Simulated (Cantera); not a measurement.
Feed: 1 mol Si2H6, 0.91 mol NO.

Method: chemical equilibrium by Gibbs-energy minimisation in Cantera with the NASA 1993 tables (ideal gas, pure condensed phases). Candidate condensed phases: H2O, Si, SiO2, Si2N2O, Si3N4; 35 gas species. The feed counts by its element totals alone. Mutual solubility and eutectic melting of coexisting phases are not modelled. The tables hold silica as quartz up to 1696 K and as liquid above; real silica turns to tridymite and cristobalite and melts near 1996 K. Rates play no part.

Stable condensed phases, one row left out:

```
T in K \ P in Pa
              5     26    140    710   3700  19000 100000
   1575       A      B      B      B      C      C      C
   1475       B      B      B      C      C      C      C
   1275       C      C      C      C      C      C      C
   1175       C      C      C      C      C      C      C
   1075       C      C      C      C      C      C      C
    975       C      C      C      C      C      C      C
    875       C      C      C      C      C      C      C
    775       C      C      C      C      C      C      C
```

A: Si; B: Si + Si2N2O; C: Si + SiO2 + Si2N2O.

Q: Give the row for 1375 K.

A: 5: Si + Si2N2O; 26: Si + Si2N2O; 140: Si + SiO2 + Si2N2O; 710: Si + SiO2 + Si2N2O; 3700: Si + SiO2 + Si2N2O; 19000: Si + SiO2 + Si2N2O; 100000: Si + SiO2 + Si2N2O.
